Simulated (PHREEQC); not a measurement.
0.31 g of hydrous ferric oxide (600 m²/g; 0.2 weak and 0.005 strong sites per Fe, Dzombak-Morel constants, diffuse double layer) in 1 kg of water with 0.1 mol/kgw of an inert sodium salt and 2.2e-06 mol/kgw BaCl2, at 25 °C; the pH is set by adding NaOH or the inert anion's acid. Oxygen is held at 0.21 atm. No CO2 enters from the air. Nothing may precipitate in this run.

Base run: PHREEQC, ion-association model, wateq4f.dat. Each further column changes one thing. The table gives Ba sorbed (%).

| pH | base | background salt from 0.1 to 0.01 mol/kgw | oxide from 0.31 to 1.6 g/kgw | 0.00074 mol/kgw Na2SO4 added |
|---|---|---|---|---|
| 4 | 0.0 | 0.0 | 0.0 | 0.0 |
| 4.5 | 0.0 | 0.0 | 0.0 | 0.0 |
| 5 | 0.0 | 0.0 | 0.0 | 0.0 |
| 5.5 | 0.0 | 0.0 | 0.1 | 0.1 |
| 6 | 0.1 | 0.0 | 0.4 | 0.3 |
| 6.5 | 0.4 | 0.3 | 2.1 | 1.0 |
| 7.5 | 12.5 | 15.5 | 42.6 | 13.4 |
| 8 | 46.9 | 59.1 | 82.8 | 46.3 |
| 8.5 | 84.4 | 92.1 | 96.9 | 83.8 |
| 9 | 97.0 | 99.0 | 99.5 | 96.9 |
| 9.5 | 99.4 | 99.9 | 99.9 | 99.4 |
| 10 | 99.9 | 100.0 | 100.0 | 99.9 |

 In at least one series the solution becomes supersaturated in solids that the run did not let form, among them Barite.
